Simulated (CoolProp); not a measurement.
A single-stage vapour-compression cycle with the fluid: evaporating at 313.15 K (dew point), condensing at 368.15 K (bubble point), superheat 8 K, subcooling 2 K, compressor efficiency 0.85, no pressure losses. The same conditions are run with several fluids, on thermodynamics alone (safety and materials aside).

Computed with CoolProp (reference Helmholtz-energy equation of state of each fluid (R236EA: Rui 2013; R113: Marx 1992; CF3OCH3 (HFE-143m): Akasaka 2012; dimethyl ether: Wu 2011; vinyl chloride: Thol 2022; R11: Jacobsen 1992)).

Problem. Rank R236EA, R113, CF3OCH3 (HFE-143m), dimethyl ether, vinyl chloride, R11 by cooling COP, highest first.

Solution. R11 (3.98), R113 (3.82), vinyl chloride (3.79), dimethyl ether (3.39), R236EA (3.21), CF3OCH3 (HFE-143m) (2.68)

```json
[
 {"fluid": "R236EA", "pressure ratio": "4.19", "discharge temperature (K)": "368.1", "refrigerating effect (kJ/kg)": "82.7", "volumetric capacity (kJ/m³)": "1750"},
 {"fluid": "R113", "pressure ratio": "4.95", "discharge temperature (K)": "368.2", "refrigerating effect (kJ/kg)": "101", "volumetric capacity (kJ/m³)": "573"},
 {"fluid": "CF3OCH3 (HFE-143m)", "pressure ratio": "3.45", "discharge temperature (K)": "380.4", "refrigerating effect (kJ/kg)": "80.6", "volumetric capacity (kJ/m³)": "3220"},
 {"fluid": "dimethyl ether", "pressure ratio": "3.37", "discharge temperature (K)": "389.0", "refrigerating effect (kJ/kg)": "244", "volumetric capacity (kJ/m³)": "4350"},
 {"fluid": "vinyl chloride", "pressure ratio": "3.48", "discharge temperature (K)": "400.5", "refrigerating effect (kJ/kg)": "228", "volumetric capacity (kJ/m³)": "3550"},
 {"fluid": "R11", "pressure ratio": "4.24", "discharge temperature (K)": "384.5", "refrigerating effect (kJ/kg)": "131", "volumetric capacity (kJ/m³)": "1230"}
]
```

The compression ends wet for: R236EA; R113.
